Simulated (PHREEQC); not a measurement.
PHREEQC input (ion-association model, wateq4f.dat):

```
SOLUTION 1
  temp 25
  units mol/kgw
  pH 7 charge
  S(-2) 0.032
  Na 0.024
  Cl 0.58
  Fe(2) 0.29
END
```

Output (species under 1e-12 mol/kgw left out):

```
Initial solution 1.

-----------------------------Solution composition------------------------------

	Elements           Molality       Moles

	Cl                5.800e-01   5.800e-01
	Fe(2)             2.900e-01   2.900e-01
	Na                2.400e-02   2.400e-02
	S(-2)             3.200e-02   3.200e-02

----------------------------Description of solution----------------------------

                                       pH  =   4.206      Charge balance
                                       pe  =   4.000
                        Activity of water  =   0.985
                 Ionic strength (mol/kgw)  =   7.837e-01
                       Mass of water (kg)  =   1.000e+00
                 Total alkalinity (eq/kg)  =   2.400e-02
                       Temperature (°C)  =  25.00
                  Electrical balance (eq)  =   1.221e-13
 Percent error, 100*(Cat-|An|)/(Cat+|An|)  =   0.00
                               Iterations  =  11
                                  Total H  = 1.110524e+02
                                  Total O  = 5.550622e+01

----------------------------Distribution of species----------------------------

                                               Log       Log       Log    mole V
   Species          Molality    Activity  Molality  Activity     Gamma  cm³/mol

   H+              8.292e-05   6.221e-05    -4.081    -4.206    -0.125      0.00
   OH-             2.654e-10   1.586e-10    -9.576    -9.800    -0.224     (0)
   H2O             5.551e+01   9.853e-01     1.744    -0.006     0.000     18.07
Cl            5.800e-01
   Cl-             5.428e-01   3.332e-01    -0.265    -0.477    -0.212     (0)
   FeCl+           3.718e-02   2.434e-02    -1.430    -1.614    -0.184     (0)
Fe(2)         2.900e-01
   Fe+2            2.408e-01   5.293e-02    -0.618    -1.276    -0.658     (0)
   FeCl+           3.718e-02   2.434e-02    -1.430    -1.614    -0.184     (0)
   Fe(HS)2         1.197e-02   1.434e-02    -1.922    -1.843     0.078     (0)
   Fe(HS)3-        3.586e-05   2.723e-05    -4.445    -4.565    -0.120     (0)
   FeOH+           4.050e-07   2.651e-07    -6.393    -6.577    -0.184     (0)
Na            2.400e-02
   Na+             2.400e-02   1.699e-02    -1.620    -1.770    -0.150     (0)
S(-2)         3.200e-02
   Fe(HS)2         1.197e-02   1.434e-02    -1.922    -1.843     0.078     (0)
   H2S             7.917e-03   9.483e-03    -2.101    -2.023     0.078     (0)
   Fe(HS)3-        3.586e-05   2.723e-05    -4.445    -4.565    -0.120     (0)
   HS-             2.919e-05   1.744e-05    -4.535    -4.759    -0.224     (0)

------------------------------Saturation indices-------------------------------

  Phase               SI** log IAP   log K(298 K,   1 atm)

  FeS(ppt)          2.09     -1.83   -3.92  FeS
  H2(g)           -16.41    -19.56   -3.15  H2
  H2O(g)           -1.52     -0.01    1.51  H2O
  H2S(g)           -1.03     -2.02   -1.00  H2S
  Halite           -3.83     -2.25    1.58  NaCl
  Mackinawite       2.82     -1.83   -4.65  FeS
  O2(g)           -50.38    -53.27   -2.89  O2
  Pyrite           24.10      5.62  -18.48  FeS2
  Sulfur            9.56     -5.47  -15.03  S

**For a gas, SI = log10(fugacity). Fugacity = pressure * phi / 1 atm.
  For ideal gases, phi = 1.
```

Precipitation was switched off in this run. Saturation is exceeded, for instance for Mackinawite, FeS(ppt); the values hold only as long as no solid forms. Ionic strength above about 0.7 mol/kgw puts this run outside the model's range. Species that the database lacks are ignored. The polysulfide entries of wateq4f.dat were taken out for this run. Rows of some solids may be left out of the saturation table. The pe isn't typed and stays at its default of 4, so the indices of metals, sulfur and redox gases mean little.
